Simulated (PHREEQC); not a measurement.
Part of a PHREEQC output (ion-association model, wateq4f.dat) (species under 1e-09 mol/kgw left out):

```
Initial solution 1.

-----------------------------Solution composition------------------------------

	Elements           Molality       Moles

	B                 1.800e-04   1.800e-04
	F                 6.029e-01   6.029e-01
	N(-3)             2.011e-01   2.011e-01
	Si                1.000e-01   1.000e-01

----------------------------Description of solution----------------------------

                                       pH  =   3.083      Charge balance
                                       pe  =   4.000
                        Activity of water  =   0.995
                 Ionic strength (mol/kgw)  =   3.017e-01
                       Mass of water (kg)  =   1.000e+00
                 Total alkalinity (eq/kg)  =  -4.018e-01
                       Temperature (°C)  =  25.00
                  Electrical balance (eq)  =  -7.218e-12
 Percent error, 100*(Cat-|An|)/(Cat+|An|)  =  -0.00
                               Iterations  =   7
                                  Total H  = 1.118224e+02
                                  Total O  = 5.550837e+01

----------------------------Distribution of species----------------------------

                                               Log       Log       Log    mole V
   Species          Molality    Activity  Molality  Activity     Gamma  cm³/mol

   H+              1.055e-03   8.253e-04    -2.977    -3.083    -0.107      0.00
   H2O             5.551e+01   9.948e-01     1.744    -0.002     0.000     18.07
B             1.800e-04
   BF4-            1.152e-04   7.385e-05    -3.939    -4.132    -0.193     (0)
   H3BO3           3.859e-05   4.136e-05    -4.414    -4.383     0.030     (0)
   BF3OH-          1.693e-05   1.086e-05    -4.771    -4.964    -0.193     (0)
   BF2(OH)2-       9.248e-06   5.929e-06    -5.034    -5.227    -0.193     (0)
   BF(OH)3-        5.169e-08   3.314e-08    -7.287    -7.480    -0.193     (0)
F             6.029e-01
   SiF6-2          9.950e-02   2.563e-02    -1.002    -1.591    -0.589     (0)
   F-              2.989e-03   2.013e-03    -2.525    -2.696    -0.172     (0)
   HF              2.324e-03   2.491e-03    -2.634    -2.604     0.030     (0)
   BF4-            1.152e-04   7.385e-05    -3.939    -4.132    -0.193     (0)
   HF2-            2.857e-05   1.924e-05    -4.544    -4.716    -0.172     (0)
   BF3OH-          1.693e-05   1.086e-05    -4.771    -4.964    -0.193     (0)
   H2F2            1.509e-05   1.617e-05    -4.821    -4.791     0.030     (0)
   BF2(OH)2-       9.248e-06   5.929e-06    -5.034    -5.227    -0.193     (0)
   BF(OH)3-        5.169e-08   3.314e-08    -7.287    -7.480    -0.193     (0)
N(-3)         2.011e-01
   NH4+            2.011e-01   1.475e-01    -0.697    -0.831    -0.135     (0)
   NH3             1.018e-07   1.018e-07    -6.992    -6.992     0.000     (0)
Si            1.000e-01
   SiF6-2          9.950e-02   2.563e-02    -1.002    -1.591    -0.589     (0)
   H4SiO4          5.017e-04   5.377e-04    -3.300    -3.269     0.030     (0)

------------------------------Saturation indices-------------------------------

  Phase               SI** log IAP   log K(298 K,   1 atm)

  Chalcedony        0.29     -3.26   -3.55  SiO2
  Cristobalite      0.32     -3.26   -3.59  SiO2
  H2(g)           -14.17    -17.32   -3.15  H2
  H2O(g)           -1.51     -0.00    1.51  H2O
  NH3(g)           -8.76     -6.99    1.77  NH3
  O2(g)           -54.86    -57.75   -2.89  O2
  Quartz            0.72     -3.26   -3.98  SiO2
  Silicagel        -0.25     -3.26   -3.02  SiO2
  SiO2(a)          -0.55     -3.26   -2.71  SiO2

**For a gas, SI = log10(fugacity). Fugacity = pressure * phi / 1 atm.
  For ideal gases, phi = 1.
```

### Question
What share of the B does its main species hold, and what mean charge does dissolved B carry?

### Answer
BF4- holds 64 % of the B; over all its species the charge per B is -0.79.

Precipitation was switched off in this run. The solution is supersaturated, for example in Quartz (slow to form), Chalcedony (slow to form), so a real one may precipitate; this is no full list. SiF6-2 is the database's only silicon fluoride. Real BF4- forms and hydrolyses slowly; the run takes it at equilibrium. Rows of some solids may be left out of the saturation table. The pe isn't typed and stays at its default of 4, so the indices of metals, sulfur and redox gases mean little.
